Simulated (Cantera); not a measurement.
A closed system holds: 1 mol SiC, a varied amount of H2O, 330 mol H2, at 35.0 Pa.

Method: chemical equilibrium by Gibbs-energy minimisation in Cantera with the NASA 1993 tables (ideal gas, pure condensed phases). Candidate condensed phases: C, C6H6, C7H8, C8H18, H2O, Si, SiC, SiO2; 123 gas species. Mutual solubility and eutectic melting of coexisting phases are not modelled. The tables hold silica as quartz up to 1696 K and as liquid above; real silica turns to tridymite and cristobalite and melts near 1996 K. Rates play no part.

### Question
What condenses at these points (T in K, n(H2O) in mol): (1350, 3.7); (1200, 1.2); (1800, 3.7); (1650, 2.8); (1800, 0.5); (1950, 0.37); (1425, 3.7); (1425, 0.28)?

### Answer
```csv
T (K),n(H2O) in mol,condensed phases,Si condensed (%)
1350,3.7,SiO2,99.4
1200,1.2,SiC + SiO2,89.7
1800,3.7,gas only,0.0
1650,2.8,gas only,0.0
1800,0.5,SiC,55.3
1950,0.37,C,0.0
1425,3.7,SiO2,92.8
1425,0.28,SiC,86.0
```
